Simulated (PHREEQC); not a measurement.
Predominance of Fe at 10 °C: total Fe 0.002 mol/kgw, in an inert sodium salt; pH is set by adding NaOH or an inert acid, and the ionic strength runs from 0.11 to 0.24 mol/kgw over the map. No CO2 enters from the air. The second axis is pe, inside the stability field of water, with full redox equilibrium. The run lets Hematite, Magnetite precipitate or redissolve, and no other solid.  Each point names the form that holds most of the Fe.

Model: ion-association model, wateq4f.dat, run in PHREEQC.

Which form predominates at each of these points? (1) pH 4, pe 0 (Eh 0.00 V); (2) pH 1, pe 14 (Eh 0.79 V); (3) pH 13, pe -7 (Eh -0.39 V); (4) pH 12, pe -10 (Eh -0.56 V).

(1) Fe+2; (2) Hematite (solid); (3) Hematite (solid); (4) Magnetite (solid).

Phases and species missing from the database can't appear, and slow reactions may keep a real system off this map. At this temperature some constants are extrapolated from 25 °C, and those without enthalpy data are left unchanged. Solid Fe(OH)2 and iron metal are not in the database.
